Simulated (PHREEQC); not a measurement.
PHREEQC input (Pitzer model, pitzer.dat):

```
SOLUTION 1
  temp 25
  units mol/kgw
  pH 7 charge
  Cl 2.4
  Sr 0.25
END
```

Output (species under 1e-08 mol/kgw left out):

```
Initial solution 1.

-----------------------------Solution composition------------------------------

	Elements           Molality       Moles

	Cl                2.400e+00   2.400e+00
	Sr                2.500e-01   2.500e-01

----------------------------Description of solution----------------------------

                                       pH  =  -0.578      Charge balance
                                       pe  =   4.000
    Specific Conductance (µS/cm,  25°C)  = 415664
                        Density (g/cm³)  =   1.06021
                               Volume (L)  =   1.04593
                        Activity of water  =   0.905
                 Ionic strength (mol/kgw)  =   2.650e+00
                       Mass of water (kg)  =   1.000e+00
                 Total alkalinity (eq/kg)  =  -1.900e+00
                       Temperature (°C)  =  25.00
                  Electrical balance (eq)  =   1.565e-14
 Percent error, 100*(Cat-|An|)/(Cat+|An|)  =   0.00
                               Iterations  =  15
                         Gamma iterations  =   4
                      Osmotic coefficient  =   1.21325
                         Density of water  =   0.99704
                                  Total H  = 1.129124e+02
                                  Total O  = 5.550622e+01

----------------------------Distribution of species----------------------------

                                                    MacInnes  MacInnes
                                MacInnes       Log       Log       Log    mole V
   Species          Molality    Activity  Molality  Activity     Gamma  cm³/mol

   H+              1.900e+00   3.787e+00     0.279     0.578     0.300      0.00
   H2O             5.551e+01   9.053e-01     1.744    -0.043     0.000     18.07
Cl            2.400e+00
   Cl-             2.400e+00   1.367e+00     0.380     0.136    -0.245     19.47
Sr            2.500e-01
   Sr+2            2.500e-01   1.607e-01    -0.602    -0.794    -0.192    -15.02

------------------------------Saturation indices-------------------------------

  Phase               SI** log IAP   log K(298 K,   1 atm)

  H2O(g)           -1.55     -0.04    1.50  H2O

**For a gas, SI = log10(fugacity). Fugacity = pressure * phi / 1 atm.
  For ideal gases, phi = 1.
```

No solid was allowed to form. Complexes and solids missing from the database can't appear. In brines, pH and single-ion activities rest on the MacInnes convention. Rows of some solids may be left out of the saturation table. The pe isn't typed and stays at its default of 4, so the indices of metals, sulfur and redox gases mean little.
